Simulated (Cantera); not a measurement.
Cantera with NASA thermochemical tables; ideal gases at 1 bar, condensed phases pure. Values are per mole of reaction as written; species without (g) are pure solids or liquids, kept so even where they would boil at 1 bar. ZrN: taken at fixed stoichiometry.

Problem. Between 300 and 1825 K, where is each reaction favourable under standard conditions?
- 3 NO2(g) + ZrN = ZrO2(g) + 4 NO(g)
- ZrN + NO2(g) = ZrO2(g) + 2 N(g)
- Zr + 2 N2O(g) = ZrO2(g) + 4 N(g)

Solution. 
- 3 NO2(g) + ZrN = ZrO2(g) + 4 NO(g): ΔG° is 234 kJ at 300 K and -299 kJ at 1825 K; it changes sign between 300 and 1425 K. ΔH° is 316 kJ and ΔS° 337 J/K at 1825 K.
- ZrN + NO2(g) = ZrO2(g) + 2 N(g): ΔG° is 900 kJ at 300 K and 440 kJ at 1825 K; it stays positive (K < 1). ΔH° is 979 kJ and ΔS° 295 J/K at 1825 K.
- Zr + 2 N2O(g) = ZrO2(g) + 4 N(g): ΔG° is 1319 kJ at 300 K and 678 kJ at 1825 K; it stays positive (K < 1). ΔH° is 1439 kJ and ΔS° 417 J/K at 1825 K.
